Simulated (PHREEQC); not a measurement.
Part of a PHREEQC output (ion-association model, phreeqc.dat) (species under 1e-09 mol/kgw left out):

```
Initial solution 1.

-----------------------------Solution composition------------------------------

	Elements           Molality       Moles

	Cl                2.250e-03   2.250e-03
	F                 2.700e-03   2.700e-03
	Fe(3)             1.500e-04   1.500e-04
	K                 1.800e-03   1.800e-03

----------------------------Description of solution----------------------------

                                       pH  =   2.894      Charge balance
                                       pe  =   4.000
    Specific Conductance (µS/cm,  20°C)  = 711
                        Density (g/cm³)  =   1.01179
                               Volume (L)  =   0.98855
                        Activity of water  =   1.000
                 Ionic strength (mol/kgw)  =   3.221e-03
                       Mass of water (kg)  =   1.000e+00
                 Total alkalinity (eq/kg)  =  -3.000e-03
                       Temperature (°C)  =  20.00
                           Pressure (atm)  = 300.00
                  Electrical balance (eq)  =   3.334e-16
 Percent error, 100*(Cat-|An|)/(Cat+|An|)  =   0.00
                               Iterations  =  12
                                  Total H  = 1.110151e+02
                                  Total O  = 5.550622e+01

----------------------------Distribution of species----------------------------

                                               Log       Log       Log    mole V
   Species          Molality    Activity  Molality  Activity     Gamma  cm³/mol

   H+              1.351e-03   1.277e-03    -2.869    -2.894    -0.024      0.00
   H2O             5.551e+01   9.999e-01     1.744    -0.000     0.000     17.81
Cl            2.250e-03
   Cl-             2.250e-03   2.117e-03    -2.648    -2.674    -0.026     18.14
F             2.700e-03
   HF              1.345e-03   1.346e-03    -2.871    -2.871     0.000     12.86
   F-              9.647e-04   9.074e-04    -3.016    -3.042    -0.027     -0.56
   FeF3            8.410e-05   8.416e-05    -4.075    -4.075     0.000     (0)
   FeF2+           6.364e-05   5.995e-05    -4.196    -4.222    -0.026     (0)
   HF2-            4.234e-06   3.985e-06    -5.373    -5.400    -0.026     21.98
   FeF+2           2.253e-06   1.775e-06    -5.647    -5.751    -0.104     (0)
Fe(3)         1.500e-04
   FeF3            8.410e-05   8.416e-05    -4.075    -4.075     0.000     (0)
   FeF2+           6.364e-05   5.995e-05    -4.196    -4.222    -0.026     (0)
   FeF+2           2.253e-06   1.775e-06    -5.647    -5.751    -0.104     (0)
   FeOH+2          7.971e-09   6.279e-09    -8.098    -8.202    -0.104     (0)
   Fe+3            2.220e-09   1.343e-09    -8.654    -8.872    -0.218     (0)
   Fe(OH)2+        1.777e-09   1.675e-09    -8.750    -8.776    -0.026     (0)
K             1.800e-03
   K+              1.800e-03   1.693e-03    -2.745    -2.771    -0.027      9.82

------------------------------Saturation indices-------------------------------

  Phase               SI** log IAP   log K(293 K, 300 atm)

  Fe(OH)3(a)       -4.79     -0.19    4.60  Fe(OH)3
  Goethite          0.71     -0.19   -0.90  FeOOH
  H2(g)           -13.83    -17.07   -3.24  H2
  H2O(g)           -1.54     -0.00    1.54  H2O
  Hematite          3.36     -0.38   -3.75  Fe2O3
  O2(g)           -57.14    -60.16   -3.01  O2
  Sylvite          -6.37     -5.45    0.93  KCl

**For a gas, SI = log10(fugacity). Fugacity = pressure * phi / 1 atm.
  For ideal gases, phi = 1.
```

What share of the F does its main species hold, and what mean charge does dissolved F carry?

HF holds 50 % of the F; over all its species the charge per F is -0.33.

Precipitation was switched off in this run. Saturation is exceeded, for instance for Hematite (slow to form), Goethite (slow to form); the values hold only as long as no solid forms. Species that the database lacks are ignored. Under pressure, the constants of complexes without a molar volume in the database are unreliable. Fluoro complexes past AlF4- and FeF3 are missing from the database. Rows of some solids may be left out of the saturation table. The pe isn't typed and stays at its default of 4, so the indices of metals, sulfur and redox gases mean little. Solids without a molar volume get a wrong pressure term in the table.
